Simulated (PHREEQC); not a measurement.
0.5 g of hydrous ferric oxide (600 m²/g; 0.2 weak and 0.005 strong sites per Fe, Dzombak-Morel constants, diffuse double layer) in 1 kg of water with 0.001 mol/kgw of an inert sodium salt and 0.002 mmol/kgw H3BO3 and 0.016 mmol/kgw NaAsO2, at 25 °C; the pH is set by adding NaOH or the inert anion's acid. No oxygen is let in. No CO2 enters from the air. Precipitation was switched off in this run.

The numbers come from PHREEQC with the ion-association model, wateq4f.dat.

```json
[
 {"pH": "4", "B sorbed (%)": "0.3", "As sorbed (%)": "99.4", "surface charge σ (C/m²)": "0.123", "surface potential ψ (mV)": "208"},
 {"pH": "4.38", "B sorbed (%)": "0.3", "As sorbed (%)": "99.5", "surface charge σ (C/m²)": "0.090", "surface potential ψ (mV)": "195"},
 {"pH": "4.75", "B sorbed (%)": "0.3", "As sorbed (%)": "99.5", "surface charge σ (C/m²)": "0.065", "surface potential ψ (mV)": "[?]"},
 {"pH": "5.12", "B sorbed (%)": "0.3", "As sorbed (%)": "99.5", "surface charge σ (C/m²)": "[?]", "surface potential ψ (mV)": "163"},
 {"pH": "5.5", "B sorbed (%)": "0.4", "As sorbed (%)": "99.5", "surface charge σ (C/m²)": "[?]", "surface potential ψ (mV)": "145"},
 {"pH": "5.88", "B sorbed (%)": "0.4", "As sorbed (%)": "99.5", "surface charge σ (C/m²)": "0.022", "surface potential ψ (mV)": "125"},
 {"pH": "6.25", "B sorbed (%)": "0.4", "As sorbed (%)": "99.5", "surface charge σ (C/m²)": "[?]", "surface potential ψ (mV)": "106"},
 {"pH": "6.62", "B sorbed (%)": "0.4", "As sorbed (%)": "99.5", "surface charge σ (C/m²)": "0.010", "surface potential ψ (mV)": "85"},
 {"pH": "7", "B sorbed (%)": "0.4", "As sorbed (%)": "99.5", "surface charge σ (C/m²)": "0.006", "surface potential ψ (mV)": "64"},
 {"pH": "7.38", "B sorbed (%)": "0.4", "As sorbed (%)": "99.5", "surface charge σ (C/m²)": "[?]", "surface potential ψ (mV)": "42"},
 {"pH": "7.75", "B sorbed (%)": "0.3", "As sorbed (%)": "99.5", "surface charge σ (C/m²)": "[?]", "surface potential ψ (mV)": "21"},
 {"pH": "8.12", "B sorbed (%)": "0.3", "As sorbed (%)": "99.5", "surface charge σ (C/m²)": "[?]", "surface potential ψ (mV)": "-1"},
 {"pH": "8.5", "B sorbed (%)": "0.3", "As sorbed (%)": "99.4", "surface charge σ (C/m²)": "-0.002", "surface potential ψ (mV)": "-23"},
 {"pH": "8.88", "B sorbed (%)": "0.2", "As sorbed (%)": "99.3", "surface charge σ (C/m²)": "[?]", "surface potential ψ (mV)": "-44"},
 {"pH": "9.25", "B sorbed (%)": "0.2", "As sorbed (%)": "99.0", "surface charge σ (C/m²)": "-0.006", "surface potential ψ (mV)": "-66"},
 {"pH": "9.62", "B sorbed (%)": "0.1", "As sorbed (%)": "98.2", "surface charge σ (C/m²)": "-0.010", "surface potential ψ (mV)": "-86"},
 {"pH": "10", "B sorbed (%)": "0.1", "As sorbed (%)": "96.3", "surface charge σ (C/m²)": "-0.016", "surface potential ψ (mV)": "-107"}
]
```

**Question.** Some entries are withheld; supply them.

**Answer.** 
- 4.75, surface potential ψ (mV): 180
- 5.12, surface charge σ (C/m²): 0.046
- 5.5, surface charge σ (C/m²): 0.032
- 6.25, surface charge σ (C/m²): 0.015
- 7.38, surface charge σ (C/m²): 0.003
- 7.75, surface charge σ (C/m²): 0.002
- 8.12, surface charge σ (C/m²): 0.000
- 8.88, surface charge σ (C/m²): -0.004

Complexes and solids missing from the database can't appear.
